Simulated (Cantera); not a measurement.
Predominance diagram of Sr at 1275 K against the partial pressures of O2 and H2O (log10, bar). Standard-state values (1 bar) from the NASA 1993 polynomials, evaluated with Cantera. Candidates: Sr(l), SrO(s), Sr(OH)2(l). Only these pure phases compete in this equilibrium. Not in the tables: the peroxide.

Question: Which phase is stable at these pairs, and which metal-bearing vapour leads over it? (-7.5, -11); (-7.5, -5); (-2.4, 1); (-9.2, -6.5); (-2.4, -9.5); (-19.3, -9.5); (1, -8)

Answer: 
```csv
log p(O2),log p(H2O),phase,chief vapour,log p (bar)
-7.5,-11,SrO(s),SrO,-15.1
-7.5,-5,SrO(s),Sr(OH)2,-11.6
-2.4,1,Sr(OH)2(l),Sr(OH)2,-5.8
-9.2,-6.5,SrO(s),Sr(OH)2,-13.1
-2.4,-9.5,SrO(s),SrO,-15.1
-19.3,-9.5,SrO(s),Sr,-10.8
1,-8,SrO(s),Sr(OH)2,-14.6
```
